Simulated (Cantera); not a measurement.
Input (Python, Cantera):

```python
import numpy as np
import cantera as ct

gas = ct.Solution("gri30.yaml")


def delay(T, t_max=10):
    gas.TPX = T, 500000, {'C2H4': 1, 'O2': 4.29, 'N2': 27.4}
    reactor = ct.IdealGasConstPressureReactor(gas, clone=False)
    net = ct.ReactorNet([reactor])
    net.rtol, net.atol = 1e-8, 1e-16
    while net.time < t_max:
        t_old, T_old = net.time, reactor.T
        net.step()
        if reactor.T > T + 400:  # ignition: a rise of 400 K
            return t_old + (T + 400 - T_old) / (reactor.T - T_old) * (net.time - t_old)
    return np.nan


taus = []
for T in [1150, 1200, 1250, 1300, 1350, 1400]:
    taus.append(delay(T))
    print(f"T0 = {T:6g} K   tau = {taus[-1]:.4e} s")
```

It prints:

```
T0 =   1150 K   tau = 3.5239e-03 s
T0 =   1200 K   tau = 9.1084e-04 s
T0 =   1250 K   tau = 2.6226e-04 s
T0 =   1300 K   tau = 8.7061e-05 s
T0 =   1350 K   tau = 4.1601e-05 s
T0 =   1400 K   tau = 2.5680e-05 s
```

Cantera simulation using GRI-Mech 3.0 (53 species, 325 reactions); the numbers are that mechanism's predictions, not measurements. GRI-Mech 3.0 was tuned for natural gas; its chemistry of ethylene as a main component is partial and can be far from experiment.
